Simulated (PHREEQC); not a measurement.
Metal-bearing waste water: speciation

Dissolve 120 mmol/kgw Al2(SO4)3, 1.2 mmol/kgw H3AsO4, 24 mmol/kgw NaHCO3 and 25 mmol/kgw Na2SO4 at 34 °C. Closed to the air; pH follows from the charge balance.

Model: ion-association model, wateq4f.dat, run in PHREEQC.

```json
{
 "pH": "5.01",
 "ionic_strength": "0.401 mol/kgw",
 "activity_of_water": "0.993",
 "total_alkalinity": "22.8 meq/kg"
}
```

```csv
species,molality,activity,log γ
AlSO4+,0.130,0.0879,-0.169
SO4-2,0.0863,0.0190,-0.658
Al(SO4)2-,0.0810,0.0549,-0.169
Na+,0.0671,0.0477,-0.149
CO2,0.0223,0.0244,0.040
Al+3,0.0139,0.00131,-1.025
AlOH+2,0.00963,0.00233,-0.617
NaSO4-,0.00683,0.00479,-0.154
Al(OH)2+,0.00551,0.00387,-0.154
HCO3-,0.00170,0.00120,-0.154
H2AsO4-,0.00118,0.000855,-0.139
Al(OH)3,9.74e-5,0.000107,0.040
Al(OH)4-,3.46e-5,2.35e-5,-0.169
HSO4-,3.29e-5,2.23e-5,-0.169
NaHCO3,2.92e-5,3.20e-5,0.040
```

No solid was allowed to form. The solution is supersaturated, for example in Al(OH)3(a), Boehmite (slow to form), so a real one may precipitate; this is no full list. The constant of AlAsO4:2H2O wasn't checked at its source and may be off.
